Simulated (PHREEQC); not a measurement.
PHREEQC input (ion-association model, phreeqc.dat):

```
SOLUTION 1
  temp 20
  units mol/kgw
  pH 7 charge
  P 0.00369
  K 0.00369
  Cl 0.0027
  Si 0.0001
END
```

Output (species under 1e-10 mol/kgw left out):

```
Initial solution 1.

-----------------------------Solution composition------------------------------

	Elements           Molality       Moles

	Cl                2.700e-03   2.700e-03
	K                 3.690e-03   3.690e-03
	P                 3.690e-03   3.690e-03
	Si                1.000e-04   1.000e-04

----------------------------Description of solution----------------------------

                                       pH  =   2.732      Charge balance
                                       pe  =   4.000
    Specific Conductance (µS/cm,  20°C)  = 1067
                        Density (g/cm³)  =   0.99859
                               Volume (L)  =   1.00202
                        Activity of water  =   1.000
                 Ionic strength (mol/kgw)  =   5.682e-03
                       Mass of water (kg)  =   1.000e+00
                 Total alkalinity (eq/kg)  =  -2.700e-03
                       Temperature (°C)  =  20.00
                  Electrical balance (eq)  =   2.147e-16
 Percent error, 100*(Cat-|An|)/(Cat+|An|)  =   0.00
                               Iterations  =  10
                                  Total H  = 1.110229e+02
                                  Total O  = 5.552138e+01

----------------------------Distribution of species----------------------------

                                               Log       Log       Log    mole V
   Species          Molality    Activity  Molality  Activity     Gamma  cm³/mol

   H+              1.992e-03   1.854e-03    -2.701    -2.732    -0.031      0.00
   H2O             5.551e+01   9.998e-01     1.744    -0.000     0.000     18.05
Cl            2.700e-03
   Cl-             2.700e-03   2.492e-03    -2.569    -2.604    -0.035     17.95
K             3.690e-03
   K+              3.690e-03   3.404e-03    -2.433    -2.468    -0.035      8.87
   KHPO4-          6.442e-10   5.962e-10    -9.191    -9.225    -0.034     38.53
P             3.690e-03
   H2PO4-          2.982e-03   2.760e-03    -2.526    -2.559    -0.034     33.36
   H3PO4           7.080e-04   7.090e-04    -3.150    -3.149     0.001     47.12
   HPO4-2          1.228e-07   8.982e-08    -6.911    -7.047    -0.136      7.01
   KHPO4-          6.442e-10   5.962e-10    -9.191    -9.225    -0.034     38.53
Si            1.000e-04
   H4SiO4          1.000e-04   1.001e-04    -4.000    -3.999     0.001     52.53

------------------------------Saturation indices-------------------------------

  Phase               SI** log IAP   log K(293 K,   1 atm)

  Chalcedony       -0.39     -4.00   -3.61  SiO2
  H2(g)           -13.50    -16.59   -3.09  H2
  H2O(g)           -1.63     -0.00    1.63  H2O
  O2(g)           -57.98    -60.84   -2.85  O2
  Quartz            0.06     -4.00   -4.06  SiO2
  SiO2(a)          -1.25     -4.00   -2.75  SiO2
  Sylvite          -5.95     -5.07    0.87  KCl

**For a gas, SI = log10(fugacity). Fugacity = pressure * phi / 1 atm.
  For ideal gases, phi = 1.
```

No solid was allowed to form. Examples of supersaturated solids here: Quartz (slow to form). Others may be too. Complexes and solids missing from the database can't appear. Rows of some solids may be left out of the saturation table. The pe isn't typed and stays at its default of 4, so the indices of metals, sulfur and redox gases mean little.
